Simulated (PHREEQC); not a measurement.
Part of a PHREEQC output (ion-association model, wateq4f.dat) (species under 1e-09 mol/kgw left out):

```
Initial solution 1.

-----------------------------Solution composition------------------------------

	Elements           Molality       Moles

	As(3)             1.100e-02   1.100e-02
	Cl                2.700e-01   2.700e-01
	Na                2.810e-01   2.810e-01

----------------------------Description of solution----------------------------

                                       pH  =  10.424      Charge balance
                                       pe  =   4.000
                        Activity of water  =   0.990
                 Ionic strength (mol/kgw)  =   2.810e-01
                       Mass of water (kg)  =   1.000e+00
                 Total alkalinity (eq/kg)  =   1.100e-02
                       Temperature (°C)  =  25.00
                  Electrical balance (eq)  =  -4.798e-13
 Percent error, 100*(Cat-|An|)/(Cat+|An|)  =  -0.00
                               Iterations  =   7
                                  Total H  = 1.110352e+02
                                  Total O  = 5.553960e+01

----------------------------Distribution of species----------------------------

                                               Log       Log       Log    mole V
   Species          Molality    Activity  Molality  Activity     Gamma  cm³/mol

   OH-             3.875e-04   2.632e-04    -3.412    -3.580    -0.168     (0)
   H2O             5.551e+01   9.904e-01     1.744    -0.004     0.000     18.07
As(3)         1.100e-02
   H2AsO3-         1.061e-02   7.798e-03    -1.974    -2.108    -0.134     (0)
   H3AsO3          3.889e-04   4.149e-04    -3.410    -3.382     0.028     (0)
   HAsO3-2         1.415e-06   4.131e-07    -5.849    -6.384    -0.535     (0)
Cl            2.700e-01
   Cl-             2.700e-01   1.852e-01    -0.569    -0.732    -0.164     (0)
Na            2.810e-01
   Na+             2.810e-01   2.044e-01    -0.551    -0.690    -0.138     (0)

------------------------------Saturation indices-------------------------------

  Phase               SI** log IAP   log K(298 K,   1 atm)

  Arsenolite       -5.37     -6.75   -1.38  As2O3
  As_native       -34.11    -46.64  -12.53  As
  Claudetite       -5.41     -6.75   -1.34  As2O3
  H2(g)           -28.85    -32.00   -3.15  H2
  H2O(g)           -1.51     -0.00    1.51  H2O
  Halite           -3.00     -1.42    1.58  NaCl
  O2(g)           -25.50    -28.39   -2.89  O2

**For a gas, SI = log10(fugacity). Fugacity = pressure * phi / 1 atm.
  For ideal gases, phi = 1.
```

Question: What share of the As does its main species hold, and what mean charge does dissolved As carry?

Answer: H2AsO3- holds 96 % of the As; over all its species the charge per As is -0.96.

No solid was allowed to form. Rows of some solids may be left out of the saturation table. The pe isn't typed and stays at its default of 4, so the indices of metals, sulfur and redox gases mean little.
